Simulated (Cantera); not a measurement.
Input (Python, Cantera) and output of one run.

```python
import numpy as np
import cantera as ct

gas_names = [...]  # 93 gases of nasa_gas.yaml made of C, H, N, Ti
cond_names = """
    C(gr) C6H6(L) C7H8(L) C8H18(L),n-octa Ti(a) Ti(b) Ti(L) TiC(s) TiC(L) TiN(s) TiN(L)
""".split()


# ... load() reads the species with a 1 bar reference pressure and builds the phases ...
atoms = {
    'Ti(NMe2)4': {'Ti': 1, 'C': 8, 'H': 24, 'N': 4},
    'CH4': {'C': 1, 'H': 4},
    'H2': {'H': 2},
}
top_T = {'C(gr)': 4500}  # K; cautious upper limits of use, not melting points


# ... equilibrate(T, P, feed) seeds the gas with the atoms and calls Mixture.equilibrate('TP', solver="vcs", rtol=1e-11, max_steps=5000) ...
results = []
feed = {'Ti(NMe2)4': 1, 'CH4': 0.66, 'H2': 8.5}  # mol
T = 2148  # K
P = 100  # Pa
mix = equilibrate(T, P, feed)
results.append((T, P, feed, dict(zip(mix.species_names, mix.species_moles))))
print(gas.report(threshold=0.001))
for i in range(1, mix.n_phases):
    print(f"{mix.phase(i).name:16s} {mix.phase_moles(i):12.5e} mol")
```

Output:

```
       temperature   2148 K
          pressure   100 Pa
           density   2.2787e-05 kg/m^3
  mean mol. weight   4.0697 kg/kmol
   phase of matter   gas

                          1 kg             1 kmol
                     ---------------   ---------------
          enthalpy        2.0481e+07        8.3352e+07  J
   internal energy        1.6093e+07        6.5492e+07  J
           entropy             62791        2.5554e+05  J/K
    Gibbs function       -1.1439e+08       -4.6555e+08  J
 heat capacity c_p            8206.5             33398  J/K
 heat capacity c_v            6163.5             25084  J/K

                      mass frac. Y      mole frac. X     chem. pot. / RT
                     ---------------   ---------------   ---------------
    C2H2,acetylene         0.0097811         0.0015288           -32.683
                 H          0.029167           0.11776           -13.422
               HCN          0.041374         0.0062302           -34.678
                H2           0.39546           0.79832           -26.843
                N2            0.5208          0.075659           -36.673
     [  +88 minor]          0.003414        0.00050629

C(gr)             7.41233e+00 mol
Ti(L)             0.00000e+00 mol
TiC(s)            9.99723e-01 mol
TiN(s)            0.00000e+00 mol
```

These are equilibrium values from Cantera (NASA tables, ideal gas, pure condensed phases), not measurements of a reactor. The feed counts by its element totals alone. TiC: taken at fixed stoichiometry.
